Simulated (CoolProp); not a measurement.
The fluid at 397.46 K and 0.375 MPa expands adiabatically to 0.106 MPa with isentropic efficiency 0.9. The same conditions are run with several fluids, on thermodynamics alone (safety and materials aside).

Model: reference Helmholtz-energy equation of state of each fluid (acetone: Lemmon 2006; n-pentane: Thol 2019; R141b: Lemmon 2006; hydrogen sulfide: Lemmon 2006; dry air: Lemmon 2000), in CoolProp. Blends and air are pseudo-pure fits.

Problem. Rank acetone, n-pentane, R141b, hydrogen sulfide, dry air by work (kJ/kg), highest first.

Solution. dry air (109), hydrogen sulfide (94.2), acetone (57.0), n-pentane (47.9), R141b (29.3)

```csv
fluid,final temperature (K),final density (kg/m³)
acetone,352.5,2.19
n-pentane,370.3,2.55
R141b,359.6,4.24
hydrogen sulfide,303.4,1.44
dry air,289.2,1.28
```
